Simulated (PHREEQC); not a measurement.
Part of a PHREEQC output (ion-association model, phreeqc.dat) (species under 1e-09 mol/kgw left out):

```
Initial solution 1.

-----------------------------Solution composition------------------------------

	Elements           Molality       Moles

	Cl                9.400e-03   9.400e-03
	Zn                4.700e-03   4.700e-03

----------------------------Description of solution----------------------------

                                       pH  =   5.699      Charge balance
                                       pe  =   4.000
    Specific Conductance (µS/cm,  25°C)  = 1077
                        Density (g/cm³)  =   0.99763
                               Volume (L)  =   1.00302
                        Activity of water  =   1.000
                 Ionic strength (mol/kgw)  =   1.395e-02
                       Mass of water (kg)  =   1.000e+00
                 Total alkalinity (eq/kg)  =   1.254e-16
                       Temperature (°C)  =  25.00
                  Electrical balance (eq)  =   2.420e-15
 Percent error, 100*(Cat-|An|)/(Cat+|An|)  =   0.00
                               Iterations  =   6
                                  Total H  = 1.110124e+02
                                  Total O  = 5.550622e+01

----------------------------Distribution of species----------------------------

                                               Log       Log       Log    mole V
   Species          Molality    Activity  Molality  Activity     Gamma  cm³/mol

   H+              2.215e-06   1.999e-06    -5.655    -5.699    -0.045      0.00
   OH-             5.720e-09   5.062e-09    -8.243    -8.296    -0.053     -4.01
   H2O             5.551e+01   9.998e-01     1.744    -0.000     0.000     18.07
Cl            9.400e-03
   Cl-             9.326e-03   8.263e-03    -2.030    -2.083    -0.053     18.16
   ZnCl+           7.286e-05   6.462e-05    -4.137    -4.190    -0.052    -13.88
   ZnCl2           5.573e-07   5.591e-07    -6.254    -6.253     0.001    102.03
   ZnOHCl          3.963e-07   3.976e-07    -6.402    -6.401     0.001     (0)
   ZnCl3-          5.844e-09   5.183e-09    -8.233    -8.285    -0.052     16.96
Zn            4.700e-03
   Zn+2            4.624e-03   2.906e-03    -2.335    -2.537    -0.202    -25.10
   ZnCl+           7.286e-05   6.462e-05    -4.137    -4.190    -0.052    -13.88
   ZnOH+           1.795e-06   1.593e-06    -5.746    -5.798    -0.052     (0)
   ZnCl2           5.573e-07   5.591e-07    -6.254    -6.253     0.001    102.03
   ZnOHCl          3.963e-07   3.976e-07    -6.402    -6.401     0.001     (0)
   Zn(OH)2         9.121e-09   9.150e-09    -8.040    -8.039     0.001     (0)
   ZnCl3-          5.844e-09   5.183e-09    -8.233    -8.285    -0.052     16.96

------------------------------Saturation indices-------------------------------

  Phase               SI** log IAP   log K(298 K,   1 atm)

  H2(g)           -19.45    -22.55   -3.10  H2
  H2O(g)           -1.50     -0.00    1.50  H2O
  O2(g)           -44.39    -47.28   -2.89  O2
  Zn(OH)2(e)       -2.64      8.86   11.50  Zn(OH)2

**For a gas, SI = log10(fugacity). Fugacity = pressure * phi / 1 atm.
  For ideal gases, phi = 1.
```

Task: What share of the Zn does its main species hold, and what mean charge does dissolved Zn carry?

Result: Zn+2 holds 98 % of the Zn; over all its species the charge per Zn is 1.98.

This is a speciation only: nothing precipitates in the calculation. Species that the database lacks are ignored. Rows of some solids may be left out of the saturation table. The pe isn't typed and stays at its default of 4, so the indices of metals, sulfur and redox gases mean little.
